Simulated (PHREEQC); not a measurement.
Part of a PHREEQC output (ion-association model, phreeqc.dat) (species under 1e-09 mol/kgw left out):

```
Initial solution 1.

-----------------------------Solution composition------------------------------

	Elements           Molality       Moles

	Cl                1.300e-03   1.300e-03
	Li                1.300e-03   1.300e-03
	S(-2)             2.300e-04   2.300e-04

----------------------------Description of solution----------------------------

                                       pH  =   5.350      Charge balance
                                       pe  =   4.000
    Specific Conductance (µS/cm,  15°C)  = 115
                        Density (g/cm³)  =   1.00375
                               Volume (L)  =   0.99632
                        Activity of water  =   1.000
                 Ionic strength (mol/kgw)  =   1.305e-03
                       Mass of water (kg)  =   1.000e+00
                 Total alkalinity (eq/kg)  =  -1.254e-15
                       Temperature (°C)  =  15.00
                           Pressure (atm)  = 100.00
                  Electrical balance (eq)  =   1.253e-15
 Percent error, 100*(Cat-|An|)/(Cat+|An|)  =   0.00
                               Iterations  =   6
                                  Total H  = 1.110129e+02
                                  Total O  = 5.550622e+01

----------------------------Distribution of species----------------------------

                                               Log       Log       Log    mole V
   Species          Molality    Activity  Molality  Activity     Gamma  cm³/mol

   H+              4.638e-06   4.467e-06    -5.334    -5.350    -0.016      0.00
   OH-             1.158e-09   1.113e-09    -8.936    -8.953    -0.017     -3.95
   H2O             5.551e+01   1.000e+00     1.744    -0.000     0.000     17.95
Cl            1.300e-03
   Cl-             1.300e-03   1.249e-03    -2.886    -2.903    -0.017     17.77
Li            1.300e-03
   Li+             1.300e-03   1.251e-03    -2.886    -2.903    -0.017     -0.80
S(-2)         2.300e-04
   H2S             2.254e-04   2.254e-04    -3.647    -3.647     0.000     36.94
   HS-             4.637e-06   4.455e-06    -5.334    -5.351    -0.017     20.10

------------------------------Saturation indices-------------------------------

  Phase               SI** log IAP   log K(288 K, 100 atm)

  H2(g)           -18.73    -21.86   -3.12  H2
  H2O(g)           -1.74     -0.00    1.74  H2O
  H2S(g)           -2.65    -10.70   -8.06  H2S
  O2(g)           -49.23    -52.10   -2.87  O2
  Sulfur           10.00     15.05    5.06  S

**For a gas, SI = log10(fugacity). Fugacity = pressure * phi / 1 atm.
  For ideal gases, phi = 1.
```

**Question.** What share of the S does its main species hold, and what mean charge does dissolved S carry?

**Answer.** H2S holds 98 % of the S; over all its species the charge per S is -0.02.

No solid was allowed to form. Under pressure, the constants of complexes without a molar volume in the database are unreliable. Rows of some solids may be left out of the saturation table. The pe isn't typed and stays at its default of 4, so the indices of metals, sulfur and redox gases mean little. Solids whose constants lack an enthalpy keep their 25 °C log K in the table. Solids without a molar volume get a wrong pressure term in the table.
